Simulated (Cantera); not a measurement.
A perfectly stirred reactor is fed with 1.81 % C₃H₈, 20.7 % O₂, 77.5 % N₂, at 12000 Torr; it is adiabatic with a 575 K inlet, and is followed from long to short residence time, starting on the burning branch (τ in s: 0.4, 0.098, 0.024, 0.0057, 0.0014, 0.00033, 8.1e-05, 1.9e-05, 4.7e-06).

Cantera simulation using GRI-Mech 3.0 (53 species, 325 reactions); the numbers are that mechanism's predictions, not measurements. GRI-Mech 3.0 was tuned for natural gas; its chemistry of propane as a main component is partial and can be far from experiment. The pressure lies above the range GRI-Mech 3.0 was tuned for (to about 10 atm).

x: mole fraction; the columns are a selection and need not sum to one.

```
τ (s)    T (K)   x C₃H₈   x O₂  x CH₂CO      x CO   x CH₃   x H₂O₂   x CH₂O
-------  -----  -------  -----  -------  --------  ------  -------  -------
0.40      1613  2.42e-7  0.114  5.52e-7   3.30e-5     ___  5.24e-8  1.54e-7
0.098     1612  8.17e-7  0.114  1.82e-6  0.000105     ___  8.26e-8  4.96e-7
0.024     1610  2.60e-6  0.114  5.60e-6  0.000323     ___  1.51e-7  1.53e-6
0.0057    1602  8.59e-6  0.115  1.79e-5   0.00105     ___  3.10e-7  5.10e-6
0.0014    1573  3.44e-5  0.117  6.81e-5   0.00407     ___  9.29e-7  2.28e-5
0.00033    575   0.0181  0.207   <1e-12    <1e-12  <1e-12   <1e-12   <1e-12
8.1e-5     575   0.0181  0.207   <1e-12    <1e-12  <1e-12   <1e-12   <1e-12
1.9e-5     575   0.0181  0.207   <1e-12    <1e-12  <1e-12   <1e-12   <1e-12
4.7e-6     575   0.0181  0.207   <1e-12    <1e-12  <1e-12   <1e-12   <1e-12
```

Complete the blanks.


- 0.40, x CH₃: 1.20e-7
- 0.098, x CH₃: 4.05e-7
- 0.024, x CH₃: 1.28e-6
- 0.0057, x CH₃: 4.09e-6
- 0.0014, x CH₃: 1.37e-5
